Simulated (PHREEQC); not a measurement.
4.9 g of hydrous ferric oxide (600 m²/g; 0.2 weak and 0.005 strong sites per Fe, Dzombak-Morel constants, no electrostatic term) in 1 kg of water with 0.001 mol/kgw of an inert sodium salt and 9.2e-05 mol/kgw MgCl2, 0.0089 mol/kgw PbCl2 and 0.00013 mol/kgw CdCl2, at 25 °C; the pH is set by adding NaOH or the inert anion's acid. O2 is buffered at 0.21 atm. The system is closed to CO2. Precipitation was switched off in this run.

The series has 17 steps of pH, from 3 to 9.

Model: ion-association model, wateq4f.dat, run in PHREEQC.

Problem. Near which pH is half of the Mg sorbed, and on which side is more sorbed?

Solution. Near pH 7.6, with more sorbed at higher pH.

Problem. Near which pH is half of the Pb sorbed, and on which side is more sorbed?

Solution. Near pH 4.8, with more sorbed at higher pH.

Problem. Near which pH is half of the Cd sorbed, and on which side is more sorbed?

Solution. Near pH 6.7, with more sorbed at higher pH.

Species that the database lacks are ignored. The oxide is taken as insoluble; below pH 4 it would dissolve.
